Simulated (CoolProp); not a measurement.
Vapour-liquid equilibrium of R134a (1) + CF3OCH3 (HFE-143m) (2) at 296.4 K; x and y are mole fractions of (1).

Values from CoolProp's multi-fluid Helmholtz-energy mixture model, Tillner-Roth 1994 and Akasaka 2012; pair parameters Bell 2016.

```
x     bubble pressure (MPa)  y at the bubble point  dew pressure at overall composition x (MPa)  liquid density (mol/L)
----  ---------------------  ---------------------  -------------------------------------------  ----------------------
0.05                 0.5517                  0.059                                       0.5508                   11.01
0.15                 0.5634                  0.171                                       0.5612                   11.09
0.25                 0.5741                  0.278                                       0.5713                   11.18
0.35                 0.5839                  0.381                                       0.5810                   11.26
0.45                 0.5930                  0.481                                       0.5902                   11.35
0.55                 0.6013                  0.578                                       0.5990                   11.44
0.65                 0.6090                  0.673                                       0.6072                   11.54
0.75                 0.6161                  0.767                                       0.6148                   11.64
0.85                 0.6226                  0.861                                       0.6218                   11.74
0.95                 0.6286                  0.954                                       0.6283                   11.84
```

No azeotrope shows between x = 0.05 and 0.95.

The pair parameters rest on a limited set of measurements; away from them the model extrapolates.
